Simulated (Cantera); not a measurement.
Adiabatic ignition

An adiabatic, constant-volume homogeneous reactor starts with 1.14 % C2H4, 20.8 % O2, 78.1 % N2, equivalence ratio 0.16, at 1800 K and 1.01 bar.

Computed with Cantera and GRI-Mech 3.0 (53 species, 325 reactions). GRI-Mech 3.0 was tuned for natural gas; its chemistry of ethylene as a main component is partial and can be far from experiment.

```
t (s)     T (K)  P (bar)   x C2H4   x O2     x C2H     x HCO    x H2O
--------  -----  -------  -------  -----  --------  --------  -------
1.00e-6    1800     1.01   0.0114  0.208    <1e-12   2.42e-9  6.53e-9
2.78e-6    1800     1.01   0.0114  0.208  5.30e-12   1.03e-8  1.19e-7
7.74e-6    1800     1.01   0.0113  0.208  2.18e-10   1.25e-7  3.46e-6
2.15e-5    1844     1.04  0.00603  0.199   9.97e-7   4.14e-5  0.00366
6.00e-5    2060     1.18   <1e-12  0.170    <1e-12   2.29e-9   0.0182
0.000167   2141     1.22   <1e-12  0.167    <1e-12  5.79e-10   0.0183
0.000464   2232     1.26   <1e-12  0.170    <1e-12  8.89e-11   0.0199
0.00129    2279     1.29   <1e-12  0.172    <1e-12  1.34e-11   0.0210
0.00360    2284     1.29   <1e-12  0.172    <1e-12  9.50e-12   0.0212
0.0100     2282     1.29   <1e-12  0.171    <1e-12  9.27e-12   0.0212
0.0278     2277     1.28   <1e-12  0.170    <1e-12  8.74e-12   0.0212
0.0775     2267     1.28   <1e-12  0.169    <1e-12  7.76e-12   0.0213
0.216      2256     1.27   <1e-12  0.167    <1e-12  6.78e-12   0.0213
0.600      2252     1.27   <1e-12  0.166    <1e-12  6.52e-12   0.0213
```
x: mole fraction; the columns are a selection and need not sum to one.

| Property | Value |
|---|---|
| time of steepest temperature rise | 24.2 µs |
| temperature at 0.600 s | 2252 K |
| equilibrium temperature | 2252 K |
| x(C2H4) at 0.600 s | <1e-12 (gas-phase equilibrium <1e-12) |
| x(O2) at 0.600 s | 0.166 (gas-phase equilibrium 0.166) |
| x(C2H) at 0.600 s | <1e-12 (gas-phase equilibrium <1e-12) |
